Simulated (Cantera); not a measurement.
Cantera with NASA thermochemical tables; ideal gases at 1 bar, condensed phases pure. Values are per mole of reaction as written; species without (g) are pure solids or liquids, kept so even where they would boil at 1 bar. TiO: taken at fixed stoichiometry.

3 TiO + 3 TiCl4 = Ti2O3 + 4 TiCl3

```json
[
 {"T (K)": "373", "ΔH° (kJ)": "…", "ΔS° (J/K)": "…", "ΔG° (kJ)": "…", "log10 K": "…"},
 {"T (K)": "398", "ΔH° (kJ)": "…", "ΔS° (J/K)": "…", "ΔG° (kJ)": "…", "log10 K": "…"},
 {"T (K)": "423", "ΔH° (kJ)": "-375.4", "ΔS° (J/K)": "-248.0", "ΔG° (kJ)": "-270.5", "log10 K": "33.40"},
 {"T (K)": "448", "ΔH° (kJ)": "-376.7", "ΔS° (J/K)": "-250.9", "ΔG° (kJ)": "-264.3", "log10 K": "30.81"},
 {"T (K)": "473", "ΔH° (kJ)": "…", "ΔS° (J/K)": "…", "ΔG° (kJ)": "…", "log10 K": "…"},
 {"T (K)": "498", "ΔH° (kJ)": "-378.0", "ΔS° (J/K)": "-253.7", "ΔG° (kJ)": "-251.7", "log10 K": "26.40"},
 {"T (K)": "523", "ΔH° (kJ)": "…", "ΔS° (J/K)": "…", "ΔG° (kJ)": "…", "log10 K": "…"},
 {"T (K)": "548", "ΔH° (kJ)": "-380.7", "ΔS° (J/K)": "-258.8", "ΔG° (kJ)": "-238.9", "log10 K": "22.77"}
]
```

Some entries are withheld; supply them.


- 373, ΔH° (kJ): -372.4
- 373, ΔS° (J/K): -240.5
- 373, ΔG° (kJ): -282.7
- 373, log10 K: 39.59
- 398, ΔH° (kJ): -374.0
- 398, ΔS° (J/K): -244.5
- 398, ΔG° (kJ): -276.7
- 398, log10 K: 36.31
- 473, ΔH° (kJ): -376.7
- 473, ΔS° (J/K): -251.0
- 473, ΔG° (kJ): -258.0
- 473, log10 K: 28.49
- 523, ΔH° (kJ): -379.4
- 523, ΔS° (J/K): -256.4
- 523, ΔG° (kJ): -245.3
- 523, log10 K: 24.50
